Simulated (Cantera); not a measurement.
What does this Cantera script print?

```python
import numpy as np
import cantera as ct

gas_names = """
    S2 H2S H
""".split()
cond_names = """
    Ni3S2(I) Ni3S2(II) Ni3S2(L) NiS(b) NiS(a) NiS(L) Ni(cr) Ni(L) NiS2(s) NiS2(L)
""".split()


# ... load() reads the species with a 1 bar reference pressure and builds the phases ...
species = {s.name: s for s in load("nasa_gas.yaml", gas_names) + load("nasa_condensed.yaml", cond_names)}
# Each term lists the table entries of one substance; the one whose range holds T is used.
reactions = {
    '2 Ni3S2 + S2(g) = 6 NiS':
        [(-2, ['Ni3S2(I)', 'Ni3S2(II)', 'Ni3S2(L)']), (-1, ['S2']), (6, ['NiS(b)', 'NiS(a)', 'NiS(L)'])],
    '2 H2S(g) + Ni = NiS2 + 4 H(g)':
        [(-2, ['H2S']), (-1, ['Ni(cr)', 'Ni(L)']), (1, ['NiS2(s)', 'NiS2(L)']), (4, ['H'])],
}


def pick(names, T):
    return next(species[n] for n in names if species[n].thermo.min_temp <= T <= species[n].thermo.max_temp)


results = []
for label, terms in reactions.items():
    print(label)
    print("     T/K   dH/kJ  dS/(J/K)   dG/kJ   log10 K")
    for T in [450, 600, 750, 900, 1050]:
        used = [(nu, pick(names, T)) for nu, names in terms]
        dH = sum(nu * s.thermo.h(T) for nu, s in used) / 1e6
        dS = sum(nu * s.thermo.s(T) for nu, s in used) / 1e3
        dG = dH - T * dS / 1e3
        logK = -dG * 1e6 / (ct.gas_constant * T * np.log(10))
        results.append((label, T, dH, dS, dG, logK, [s.name for _, s in used]))
        print(f"{T:8g} {dH:8.1f} {dS:8.1f} {dG:8.1f} {logK:8.2f}")
```

Result:

```
2 Ni3S2 + S2(g) = 6 NiS
     T/K   dH/kJ  dS/(J/K)   dG/kJ   log10 K
     450   -220.7   -172.0   -143.3    16.63
     600   -218.4   -167.6   -117.8    10.26
     750   -178.8   -106.8    -98.7     6.87
     900   -295.0   -246.8    -72.9     4.23
    1050   -301.1   -253.0    -35.4     1.76
2 H2S(g) + Ni = NiS2 + 4 H(g)
     T/K   dH/kJ  dS/(J/K)   dG/kJ   log10 K
     450    790.3    112.9    739.4   -85.83
     600    798.0    127.8    721.3   -62.79
     750    805.1    138.3    701.3   -48.85
     900    812.3    147.0    679.9   -39.46
    1050    819.1    154.0    657.3   -32.70
```

Source: NASA polynomial tables (part measured, part estimated), evaluated in Cantera. Condensed species are held in their standard states even where they would react or evaporate.
